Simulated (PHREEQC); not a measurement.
Part of a PHREEQC output (ion-association model, wateq4f.dat) (species under 1e-09 mol/kgw left out):

```
Initial solution 1.

-----------------------------Solution composition------------------------------

	Elements           Molality       Moles

	F                 3.600e-02   3.600e-02
	N(-3)             1.800e-02   1.800e-02
	Na                2.700e-02   2.700e-02
	P                 2.700e-02   2.700e-02

----------------------------Description of solution----------------------------

                                       pH  =   3.450      Charge balance
                                       pe  =   4.000
                        Activity of water  =   0.998
                 Ionic strength (mol/kgw)  =   4.524e-02
                       Mass of water (kg)  =   1.000e+00
                 Total alkalinity (eq/kg)  =  -1.800e-02
                       Temperature (°C)  =  57.00
                  Electrical balance (eq)  =  -1.965e-12
 Percent error, 100*(Cat-|An|)/(Cat+|An|)  =  -0.00
                               Iterations  =   9
                                  Total H  = 1.111564e+02
                                  Total O  = 5.561422e+01

----------------------------Distribution of species----------------------------

                                               Log       Log       Log    mole V
   Species          Molality    Activity  Molality  Activity     Gamma  cm³/mol

   H+              4.170e-04   3.546e-04    -3.380    -3.450    -0.070      0.00
   H2O             5.551e+01   9.982e-01     1.744    -0.001     0.000     18.30
F             3.600e-02
   F-              1.856e-02   1.500e-02    -1.732    -1.824    -0.092     (0)
   HF              1.454e-02   1.469e-02    -1.838    -1.833     0.005     (0)
   HF2-            1.196e-03   9.664e-04    -2.922    -3.015    -0.092     (0)
   NaF             1.877e-04   1.897e-04    -3.727    -3.722     0.005     (0)
   H2F2            1.641e-04   1.658e-04    -3.785    -3.780     0.005     (0)
N(-3)         1.800e-02
   NH4+            1.800e-02   1.471e-02    -1.745    -1.833    -0.088     (0)
   NH3             1.804e-07   1.804e-07    -6.744    -6.744     0.000     (0)
Na            2.700e-02
   Na+             2.681e-02   2.197e-02    -1.572    -1.658    -0.086     (0)
   NaF             1.877e-04   1.897e-04    -3.727    -3.722     0.005     (0)
   NaHPO4-         2.245e-07   1.853e-07    -6.649    -6.732    -0.083     (0)
P             2.700e-02
   H2PO4-          2.546e-02   2.101e-02    -1.594    -1.678    -0.083     (0)
   H3PO4           1.532e-03   1.548e-03    -2.815    -2.810     0.005     (0)
   HPO4-2          9.475e-06   4.326e-06    -5.023    -5.364    -0.341     (0)
   NaHPO4-         2.245e-07   1.853e-07    -6.649    -6.732    -0.083     (0)

------------------------------Saturation indices-------------------------------

  Phase               SI** log IAP   log K(330 K,   1 atm)

  H2(g)           -14.90    -18.18   -3.27  H2
  H2O(g)           -0.76     -0.00    0.76  H2O
  NH3(g)           -7.93     -6.74    1.19  NH3
  O2(g)           -43.65    -46.70   -3.06  O2

**For a gas, SI = log10(fugacity). Fugacity = pressure * phi / 1 atm.
  For ideal gases, phi = 1.
```

Task: What share of the F does its main species hold, and what mean charge does dissolved F carry?

Result: F- holds 52 % of the F; over all its species the charge per F is -0.55.

No solid was allowed to form. H3PO4, which wateq4f.dat lacks, is added to it with the constant of phreeqc.dat. At this temperature some constants are extrapolated from 25 °C, and those without enthalpy data are left unchanged. Rows of some solids may be left out of the saturation table. The pe isn't typed and stays at its default of 4, so the indices of metals, sulfur and redox gases mean little. Solids whose constants lack an enthalpy keep their 25 °C log K in the table.
